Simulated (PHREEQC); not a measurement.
PHREEQC input (ion-association model, wateq4f.dat):

```
SOLUTION_SPECIES
  PO4-3 + 3H+ = H3PO4  # constants of phreeqc.dat
    -log_k 21.721
    -delta_h -10.1 kJ
SOLUTION 1
  temp 25
  units mol/kgw
  pH 7 charge
  Cl 0.054
  Fe(3) 0.018
  Se(6) 0.093
  Na 0.1948
  P 0.0088
END
```

Output (species under 1e-10 mol/kgw left out):

```
Initial solution 1.

-----------------------------Solution composition------------------------------

	Elements           Molality       Moles

	Cl                5.400e-02   5.400e-02
	Fe(3)             1.800e-02   1.800e-02
	Na                1.948e-01   1.948e-01
	P                 8.800e-03   8.800e-03
	Se(6)             9.300e-02   9.300e-02

----------------------------Description of solution----------------------------

                                       pH  =   2.631      Charge balance
                                       pe  =   4.000
                        Activity of water  =   0.994
                 Ionic strength (mol/kgw)  =   3.545e-01
                       Mass of water (kg)  =   1.000e+00
                 Total alkalinity (eq/kg)  =  -3.600e-02
                       Temperature (°C)  =  25.00
                  Electrical balance (eq)  =   4.582e-14
 Percent error, 100*(Cat-|An|)/(Cat+|An|)  =   0.00
                               Iterations  =  11
                                  Total H  = 1.110435e+02
                                  Total O  = 5.592017e+01

----------------------------Distribution of species----------------------------

                                               Log       Log       Log    mole V
   Species          Molality    Activity  Molality  Activity     Gamma  cm³/mol

   H+              3.012e-03   2.338e-03    -2.521    -2.631    -0.110      0.00
   H2O             5.551e+01   9.939e-01     1.744    -0.003     0.000     18.07
Cl            5.400e-02
   Cl-             5.298e-02   3.542e-02    -1.276    -1.451    -0.175     (0)
   FeCl+2          9.184e-04   2.233e-04    -3.037    -3.651    -0.614     (0)
   FeCl2+          4.833e-05   3.533e-05    -4.316    -4.452    -0.136     (0)
   FeCl3           1.153e-07   1.251e-07    -6.938    -6.903     0.035     (0)
Fe(3)         1.800e-02
   FeH2PO4+2       8.731e-03   2.240e-03    -2.059    -2.650    -0.591     (0)
   FeOH+2          2.357e-03   5.731e-04    -2.628    -3.242    -0.614     (0)
   Fe+3            2.041e-03   2.088e-04    -2.690    -3.680    -0.990     (0)
   Fe2(OH)2+4      1.331e-03   8.841e-06    -2.876    -5.054    -2.178     (0)
   FeCl+2          9.184e-04   2.233e-04    -3.037    -3.651    -0.614     (0)
   Fe3(OH)4+5      3.764e-04   1.490e-07    -3.424    -6.827    -3.402     (0)
   Fe(OH)2+        1.134e-04   8.068e-05    -3.946    -4.093    -0.148     (0)
   FeCl2+          4.833e-05   3.533e-05    -4.316    -4.452    -0.136     (0)
   FeCl3           1.153e-07   1.251e-07    -6.938    -6.903     0.035     (0)
   FeHPO4+         8.333e-08   5.950e-08    -7.079    -7.225    -0.146     (0)
   Fe(OH)3         4.072e-09   4.418e-09    -8.390    -8.355     0.035     (0)
Na            1.948e-01
   Na+             1.948e-01   1.399e-01    -0.710    -0.854    -0.144     (0)
   NaHPO4-         4.058e-10   2.888e-10    -9.392    -9.539    -0.148     (0)
P             8.800e-03
   FeH2PO4+2       8.731e-03   2.240e-03    -2.059    -2.650    -0.591     (0)
   H2PO4-          5.601e-05   3.987e-05    -4.252    -4.399    -0.148     (0)
   H3PO4           1.265e-05   1.372e-05    -4.898    -4.863     0.035     (0)
   FeHPO4+         8.333e-08   5.950e-08    -7.079    -7.225    -0.146     (0)
   HPO4-2          4.354e-09   1.059e-09    -8.361    -8.975    -0.614     (0)
   NaHPO4-         4.058e-10   2.888e-10    -9.392    -9.539    -0.148     (0)
Se(6)         9.300e-02
   SeO4-2          8.927e-02   2.549e-02    -1.049    -1.594    -0.544     (0)
   HSeO4-          3.726e-03   2.724e-03    -2.429    -2.565    -0.136     (0)

------------------------------Saturation indices-------------------------------

  Phase               SI** log IAP   log K(298 K,   1 atm)

  Fe(OH)2.7Cl.3     6.02      2.98   -3.04  Fe(OH)2.7Cl0.3
  Fe(OH)3(a)       -0.69      4.21    4.89  Fe(OH)3
  Goethite          5.21      4.21   -1.00  FeOOH
  H2(g)           -13.26    -16.41   -3.15  H2
  H2O(g)           -1.51     -0.00    1.51  H2O
  Halite           -3.89     -2.30    1.58  NaCl
  Hematite         12.43      8.42   -4.01  Fe2O3
  Maghemite         2.03      8.42    6.39  Fe2O3
  O2(g)           -56.67    -59.56   -2.89  O2
  Strengite         4.02    -22.38  -26.40  FePO4:2H2O

**For a gas, SI = log10(fugacity). Fugacity = pressure * phi / 1 atm.
  For ideal gases, phi = 1.
```

This is a speciation only: nothing precipitates in the calculation. Examples of supersaturated solids here: Strengite, Hematite (slow to form). Others may be too. H3PO4, which wateq4f.dat lacks, is added to it with the constant of phreeqc.dat. Rows of some solids may be left out of the saturation table. The pe isn't typed and stays at its default of 4, so the indices of metals, sulfur and redox gases mean little.
